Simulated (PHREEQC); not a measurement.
Part of a PHREEQC output (ion-association model, wateq4f.dat) (species under 1e-09 mol/kgw left out):

```
Initial solution 1.

-----------------------------Solution composition------------------------------

	Elements           Molality       Moles

	Cu(2)             1.100e-02   1.100e-02
	S(6)              1.400e-02   1.400e-02

----------------------------Description of solution----------------------------

                                       pH  =   2.442      Charge balance
                                       pe  =   4.000
                        Activity of water  =   1.000
                 Ionic strength (mol/kgw)  =   3.531e-02
                       Mass of water (kg)  =   1.000e+00
                 Total alkalinity (eq/kg)  =  -6.000e-03
                       Temperature (°C)  =  25.00
                  Electrical balance (eq)  =   2.229e-13
 Percent error, 100*(Cat-|An|)/(Cat+|An|)  =   0.00
                               Iterations  =   9
                                  Total H  = 1.110184e+02
                                  Total O  = 5.556222e+01

----------------------------Distribution of species----------------------------

                                               Log       Log       Log    mole V
   Species          Molality    Activity  Molality  Activity     Gamma  cm³/mol

   H+              4.164e-03   3.613e-03    -2.380    -2.442    -0.062      0.00
   H2O             5.551e+01   9.996e-01     1.744    -0.000     0.000     18.07
Cu(2)         1.100e-02
   Cu+2            7.495e-03   3.936e-03    -2.125    -2.405    -0.280     (0)
   CuSO4           3.505e-03   3.533e-03    -2.455    -2.452     0.004     (0)
   CuOH+           1.300e-08   1.089e-08    -7.886    -7.963    -0.077     (0)
S(6)          1.400e-02
   SO4-2           8.659e-03   4.397e-03    -2.063    -2.357    -0.294     (0)
   CuSO4           3.505e-03   3.533e-03    -2.455    -2.452     0.004     (0)
   HSO4-           1.836e-03   1.545e-03    -2.736    -2.811    -0.075     (0)

------------------------------Saturation indices-------------------------------

  Phase               SI** log IAP   log K(298 K,   1 atm)

  Antlerite        -8.09      0.20    8.29  Cu3(OH)4SO4
  Brochantite     -12.67      2.67   15.34  Cu4(OH)6SO4
  Chalcanthite     -2.12     -4.76   -2.64  CuSO4:5H2O
  Cu(OH)2          -6.16      2.48    8.64  Cu(OH)2
  CuOCuSO4        -13.81     -2.28   11.53  CuO:CuSO4
  CuSO4            -7.77     -4.76    3.01  CuSO4
  H2(g)           -12.88    -16.03   -3.15  H2
  H2O(g)           -1.51     -0.00    1.51  H2O
  Langite         -14.12      2.67   16.79  Cu4(OH)6SO4:H2O
  O2(g)           -57.42    -60.31   -2.89  O2
  Tenorite         -5.14      2.48    7.62  CuO

**For a gas, SI = log10(fugacity). Fugacity = pressure * phi / 1 atm.
  For ideal gases, phi = 1.
```

What share of the S does its main species hold, and what mean charge does dissolved S carry?

SO4-2 holds 62 % of the S; over all its species the charge per S is -1.37.

No solid was allowed to form. Species that the database lacks are ignored. Rows of some solids may be left out of the saturation table. The pe isn't typed and stays at its default of 4, so the indices of metals, sulfur and redox gases mean little.
